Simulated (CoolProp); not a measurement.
Vapour-liquid equilibrium of R134a (1) + CF3OCH3 (HFE-143m) (2) at -11.55 °C; x and y are mole fractions of (1).

Values from CoolProp's multi-fluid Helmholtz-energy mixture model, Tillner-Roth 1994 and Akasaka 2012; pair parameters Bell 2016.

```tsv
x	bubble pressure, mixture model (MPa)	bubble pressure, Raoult's law (MPa)	y, mixture model	y, Raoult's law
0.05	0.1686	0.1679	0.059	0.056
0.125	0.1711	0.1695	0.144	0.139
0.2	0.1734	0.1711	0.226	0.220
0.275	0.1756	0.1728	0.305	0.300
0.35	0.1775	0.1744	0.381	0.378
0.425	0.1793	0.1761	0.455	0.455
0.5	0.1810	0.1777	0.528	0.531
0.575	0.1825	0.1793	0.599	0.605
0.65	0.1838	0.1810	0.670	0.677
0.725	0.1851	0.1826	0.741	0.749
0.8	0.1862	0.1842	0.811	0.819
0.875	0.1872	0.1859	0.882	0.888
0.95	0.1881	0.1875	0.953	0.956
```

The largest gap from Raoult's law is +1.8 % in bubble pressure, at x = 0.425. No azeotrope shows between x = 0.05 and 0.95.

The pair parameters rest on a limited set of measurements; away from them the model extrapolates.
